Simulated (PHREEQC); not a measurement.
1.7 g of hydrous ferric oxide (600 m²/g; 0.2 weak and 0.005 strong sites per Fe, Dzombak-Morel constants, diffuse double layer) in 1 kg of water with 0.3 mol/kgw of an inert sodium salt and 4e-05 mol/kgw ZnCl2, at 25 °C; the pH is set by adding NaOH or the inert anion's acid. Oxygen is held at 0.21 atm. The system is closed to CO2. Nothing may precipitate in this run.

Base run: PHREEQC, ion-association model, wateq4f.dat. Each further column changes one thing. The table gives surface charge σ (C/m²).

```
pH      base  background salt from 0.3 to 0.03 mol/kgw  oxide from 1.7 to 8.5 g/kgw  0.012 mol/kgw NaAsO2 added
----  ------  ----------------------------------------  ---------------------------  --------------------------
4      0.349                                     0.273                        0.349                       0.059
4.5    0.319                                     0.215                        0.319                       0.038
5.5    0.211                                     0.112                        0.211                       0.015
6      0.155                                     0.076                        0.155                       0.011
6.5    0.107                                     0.048                        0.106                       0.009
7.5    0.035                                     0.014                        0.034                       0.005
8      0.007                                     0.003                        0.006                       0.004
8.5   -0.020                                    -0.008                       -0.021                       0.002
9.5   -0.086                                    -0.037                       -0.087                      -0.003
10    -0.130                                    -0.061                       -0.132                      -0.014
10.5  -0.182                                    -0.093                       -0.185                      -0.046
11.5  -0.294                                    -0.192                       -0.299                      -0.190
12    -0.333                                    -0.260                       -0.339                      -0.288
```
